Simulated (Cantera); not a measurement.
Cantera run:

```python
import numpy as np
import cantera as ct

gas_names = """
    Electron C C+ C- CCL CCLF3 CCL2 CCL2F2 CCL3 CCL3F CCL4 CF CF+ CF2 CF2+ CF3 CF3+ CF4 CH CH+ CHCL
    CHCLF2 CHCL2F CHCL3 CHF3 CH2 CH2CLF CH2CL2 CH2F2 CH3 CH3CL CH3F CH4 C2 C2+ C2- C2CL2 C2CL4 C2CL6
    C2F2 C2F4 C2H C2HCL C2HF C2H2,acetylene C2H2,vinylidene C2H3,vinyl C2H4 C2H5 C2H6 C3 C3H3,propargyl
    C3H4,allene C3H4,propyne C3H4,cyclo- C3H5,allyl C3H6,propylene C3H6,cyclo- C3H7,n-propyl
    C3H7,i-propyl C3H8 C4 C4H2 C4H4,1,3-cyclo- C4H6,butadiene C4H6,2-butyne C4H6,cyclo- C4H8,1-butene
    C4H8,cis2-buten C4H8,tr2-butene C4H8,isobutene C4H8,cyclo- C4H9,n-butyl C4H9,i-butyl C4H9,s-butyl
    C4H9,t-butyl C4H10,isobutane C4H10,n-butane C5 C5H6,1,3cyclo- C5H8,cyclo- C5H10,1-pentene
    C5H10,cyclo- C5H11,pentyl C5H11,t-pentyl C5H12,n-pentane C5H12,i-pentane CH3C(CH3)2CH3 C6H2
    C6H5,phenyl C6H6 C6H10,cyclo- C6H12,1-hexene C6H12,cyclo- C6H13,n-hexyl C7H7,benzyl C7H8
    C7H14,1-heptene C7H15,n-heptyl C7H16,n-heptane C8H8,styrene C8H10,ethylbenz C8H16,1-octene
    C8H17,n-octyl C8H18,isooctane C8H18,n-octane C9H19,n-nonyl C10H8,naphthale C10H21,n-decyl
    C12H9,o-bipheny C12H10,bipheny CL CL+ CL- CLF CLF3 CL2 F F+ F- F2 H H+ H- HCL HF H2 H2+ H2- H2F2
    H3F3 H4F4 H5F5 H6F6 H7F7
""".split()
cond_names = """
    C(gr) C6H6(L) C7H8(L) C8H18(L),n-octa
""".split()


def load(file, names, dense=False):
    # The tables refer to 1 bar. Condensed volumes are neglected.
    table = {s.name: s for s in ct.Species.list_from_file(file)}
    out = []
    for n in names:
        d = dict(table[n].input_data)
        d["thermo"] = dict(d["thermo"], **{"reference-pressure": 1e5})
        if dense:
            d["equation-of-state"] = {"model": "constant-volume", "density": "1e6 g/cm^3"}
        out.append(ct.Species.from_dict(d))
    return out


gas = ct.Solution(thermo="ideal-gas", species=load("nasa_gas.yaml", gas_names))
cond = {s.name: ct.Solution(thermo="fixed-stoichiometry", species=[s], name=s.name)
        for s in load("nasa_condensed.yaml", cond_names, dense=True)}
atoms = {
    'c-C4F8': {'C': 4, 'F': 8},
    'CH4': {'C': 1, 'H': 4},
    'H2': {'H': 2},
    'HCl': {'H': 1, 'CL': 1},
}
top_T = {'C(gr)': 4500}  # K; cautious upper limits of use, not melting points


def equilibrate(T, P, feed):
    n = {}
    for name, mol in feed.items():
        for a, k in atoms[name].items():
            n[a] = n.get(a, 0.0) + k * mol
    gas.TPX = T, P, n
    mass = sum(n.values()) * gas.mean_molecular_weight
    gas.equilibrate("TP")
    valid = [c for c in cond.values() if c.min_temp <= T <= top_T.get(c.name, c.max_temp)]
    mix = ct.Mixture([(gas, mass / gas.mean_molecular_weight)] + [(c, 0.0) for c in valid])
    mix.T, mix.P = T, P
    mix.equilibrate("TP", solver="vcs", rtol=1e-11, max_steps=5000)
    return mix


results = []
feed = {'c-C4F8': 1, 'CH4': 0.29, 'H2': 0.18, 'HCl': 0.011}  # mol
P = 3000  # Pa
for T in [2000, 2500, 3000, 3500, 4000, 4500, 5000]:
    mix = equilibrate(T, P, feed)
    results.append((T, P, feed, dict(zip(mix.species_names, mix.species_moles))))

top = {s: max(r[3][s] / sum(r[3][g] for g in gas_names) for r in results) for s in gas_names}
cols = sorted((s for s in top if top[s] > 1e-05), key=lambda s: -top[s])[:8]
seen = [c for c in cond_names if any(r[3].get(c, 0) > 1e-12 for r in results)]
print("log10 of partial pressures in bar; condensed amounts in mol")
print(f"{'T/K':>10s}" + "".join(f"{s[:9]:>10s}" for s in cols + seen))
for T, P, feed, n in results:
    ng = sum(n[g] for g in gas_names)
    print(f"{T:10.4g}" + "".join(f"{np.log10(max(n[s] / ng * P / 1e5, 1e-99)):10.3f}" for s in cols)
          + "".join(f"{n.get(c, 0):10.4g}" for c in seen))
```

Result:

```
log10 of partial pressures in bar; condensed amounts in mol
       T/K         F        HF       CF4       CF2         C         H        C3        CF     C(gr)
      2000    -3.410    -1.852    -1.854    -2.880   -10.517    -7.405   -10.557    -5.744     2.608
      2500    -2.023    -2.072    -2.931    -1.990    -6.779    -5.929    -6.304    -3.509     2.121
      3000    -1.720    -2.220    -6.141    -2.658    -4.295    -4.312    -3.506    -2.656     2.903
      3500    -1.738    -2.431    -9.728    -3.967    -2.877    -3.020    -2.583    -2.644         0
      4000    -1.746    -3.072   -12.815    -5.365    -2.237    -2.537    -3.166    -3.056         0
      4500    -1.760    -3.907   -15.566    -6.790    -2.060    -2.486    -4.587    -3.708         0
      5000    -1.761    -4.602   -17.846    -8.031    -2.037    -2.480    -6.077    -4.341         0
```

Cantera equilibrium calculation (NASA polynomials, part measured and part estimated; ideal gas, pure solids and liquids). The feed counts by its element totals alone. Gases not in the tables: C2F6 and larger saturated fluorocarbons.
